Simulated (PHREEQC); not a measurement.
Solution (25 °C): 0.12 mol NaOH, 2.2e-06 mol H4SiO4 and 0.0014 mol Na2CO3 per kg of water. Closed to the air; pH follows from the charge balance.

Equilibrium calculation in PHREEQC: ion-association model, wateq4f.dat.

Question: Give the saturation index SI = log(IAP/K) of Quartz (SiO2), Natron (Na2CO3:10H2O), before anything precipitates. Which could form?

Answer: Quartz -5.27; Natron -4.31. All of them are undersaturated. (pH 12.95.)

A positive SI says that a solid can form, not how fast.
